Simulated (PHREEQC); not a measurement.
3.6 g of hydrous ferric oxide (600 m²/g; 0.2 weak and 0.005 strong sites per Fe, Dzombak-Morel constants, diffuse double layer) in 1 kg of water with 0.01 mol/kgw of an inert sodium salt and 0.0061 mol Na2HAsO4, at 25 °C; the pH is set by adding NaOH or the inert anion's acid. O2 is buffered at 0.21 atm. CO2 from the air is kept out. Nothing may precipitate in this run.

Base run: PHREEQC, ion-association model, wateq4f.dat. Each further column changes one thing. The table gives surface charge σ (C/m²).

```json
[
 {"pH": "3", "base": "0.075", "background salt from 0.01 to 0.001 mol/kgw": "0.069", "oxide from 3.6 to 18 g/kgw": "0.283", "0.0035 mol/kgw NaAsO2 added": "0.048"},
 {"pH": "4.33", "base": "0.029", "background salt from 0.01 to 0.001 mol/kgw": "0.023", "oxide from 3.6 to 18 g/kgw": "0.182", "0.0035 mol/kgw NaAsO2 added": "0.013"},
 {"pH": "5", "base": "0.012", "background salt from 0.01 to 0.001 mol/kgw": "0.010", "oxide from 3.6 to 18 g/kgw": "0.112", "0.0035 mol/kgw NaAsO2 added": "[?]"},
 {"pH": "5.67", "base": "-0.001", "background salt from 0.01 to 0.001 mol/kgw": "[?]", "oxide from 3.6 to 18 g/kgw": "0.059", "0.0035 mol/kgw NaAsO2 added": "-0.011"},
 {"pH": "7", "base": "-0.028", "background salt from 0.01 to 0.001 mol/kgw": "-0.022", "oxide from 3.6 to 18 g/kgw": "0.009", "0.0035 mol/kgw NaAsO2 added": "[?]"},
 {"pH": "8.33", "base": "-0.056", "background salt from 0.01 to 0.001 mol/kgw": "-0.046", "oxide from 3.6 to 18 g/kgw": "-0.018", "0.0035 mol/kgw NaAsO2 added": "-0.065"},
 {"pH": "9", "base": "-0.076", "background salt from 0.01 to 0.001 mol/kgw": "-0.063", "oxide from 3.6 to 18 g/kgw": "-0.040", "0.0035 mol/kgw NaAsO2 added": "-0.081"},
 {"pH": "9.67", "base": "-0.108", "background salt from 0.01 to 0.001 mol/kgw": "-0.091", "oxide from 3.6 to 18 g/kgw": "-0.072", "0.0035 mol/kgw NaAsO2 added": "-0.111"},
 {"pH": "11", "base": "-0.211", "background salt from 0.01 to 0.001 mol/kgw": "[?]", "oxide from 3.6 to 18 g/kgw": "-0.180", "0.0035 mol/kgw NaAsO2 added": "-0.192"}
]
```

Problem. Complete the blanks.

Solution. 
- 5, 0.0035 mol/kgw NaAsO2 added: 0.001
- 5.67, background salt from 0.01 to 0.001 mol/kgw: 0.000
- 7, 0.0035 mol/kgw NaAsO2 added: -0.041
- 11, background salt from 0.01 to 0.001 mol/kgw: -0.188

The oxide is taken as insoluble; below pH 4 it would dissolve.
